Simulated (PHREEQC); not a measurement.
PHREEQC input (ion-association model, phreeqc.dat):

```
SOLUTION 1
  temp 25
  units mol/kgw
  pH 7 charge
  Cl 0.029878
  Fe(2) 0.014
  Sr 0.00092
  Pb 1.9e-05
END
```

Output (species under 1e-10 mol/kgw left out):

```
Initial solution 1.

-----------------------------Solution composition------------------------------

	Elements           Molality       Moles

	Cl                2.988e-02   2.988e-02
	Fe(2)             1.400e-02   1.400e-02
	Pb                1.900e-05   1.900e-05
	Sr                9.200e-04   9.200e-04

----------------------------Description of solution----------------------------

                                       pH  =   5.814      Charge balance
                                       pe  =   4.000
    Specific Conductance (µS/cm,  25°C)  = 3200
                        Density (g/cm³)  =   0.99874
                               Volume (L)  =   1.00319
                        Activity of water  =   0.999
                 Ionic strength (mol/kgw)  =   4.425e-02
                       Mass of water (kg)  =   1.000e+00
                 Total alkalinity (eq/kg)  =   1.291e-14
                       Temperature (°C)  =  25.00
                  Electrical balance (eq)  =   1.141e-12
 Percent error, 100*(Cat-|An|)/(Cat+|An|)  =   0.00
                               Iterations  =   5
                                  Total H  = 1.110124e+02
                                  Total O  = 5.550622e+01

----------------------------Distribution of species----------------------------

                                               Log       Log       Log    mole V
   Species          Molality    Activity  Molality  Activity     Gamma  cm³/mol

   H+              1.785e-06   1.533e-06    -5.748    -5.814    -0.066      0.00
   OH-             8.049e-09   6.597e-09    -8.094    -8.181    -0.086     -3.89
   H2O             5.551e+01   9.992e-01     1.744    -0.000     0.000     18.07
Cl            2.988e-02
   Cl-             2.959e-02   2.433e-02    -1.529    -1.614    -0.085     18.24
   FeCl+           2.768e-04   2.292e-04    -3.558    -3.640    -0.082     (0)
   PbCl+           6.637e-06   5.497e-06    -5.178    -5.260    -0.082      8.06
   PbCl2           2.098e-07   2.120e-07    -6.678    -6.674     0.004     34.97
   PbCl3-          4.947e-09   4.097e-09    -8.306    -8.388    -0.082     66.12
   PbCl4-2         1.014e-10   4.772e-11    -9.994   -10.321    -0.327    102.02
Fe(2)         1.400e-02
   Fe+2            1.372e-02   6.824e-03    -1.863    -2.166    -0.303    -21.66
   FeCl+           2.768e-04   2.292e-04    -3.558    -3.640    -0.082     (0)
   FeOH+           1.690e-06   1.407e-06    -5.772    -5.852    -0.080     (0)
Pb            1.900e-05
   Pb+2            1.206e-05   5.674e-06    -4.919    -5.246    -0.327    -15.05
   PbCl+           6.637e-06   5.497e-06    -5.178    -5.260    -0.082      8.06
   PbCl2           2.098e-07   2.120e-07    -6.678    -6.674     0.004     34.97
   PbOH+           8.708e-08   7.212e-08    -7.060    -7.142    -0.082     (0)
   PbCl3-          4.947e-09   4.097e-09    -8.306    -8.388    -0.082     66.12
   PbCl4-2         1.014e-10   4.772e-11    -9.994   -10.321    -0.327    102.02
Sr            9.200e-04
   Sr+2            9.200e-04   4.512e-04    -3.036    -3.346    -0.309    -17.32

------------------------------Saturation indices-------------------------------

  Phase               SI** log IAP   log K(298 K,   1 atm)

  H2(g)           -19.68    -22.78   -3.10  H2
  H2O(g)           -1.50     -0.00    1.50  H2O
  O2(g)           -43.93    -46.82   -2.89  O2
  Pb(OH)2          -1.77      6.38    8.15  Pb(OH)2

**For a gas, SI = log10(fugacity). Fugacity = pressure * phi / 1 atm.
  For ideal gases, phi = 1.
```

Precipitation was switched off in this run. Complexes and solids missing from the database can't appear. Rows of some solids may be left out of the saturation table. The pe isn't typed and stays at its default of 4, so the indices of metals, sulfur and redox gases mean little.
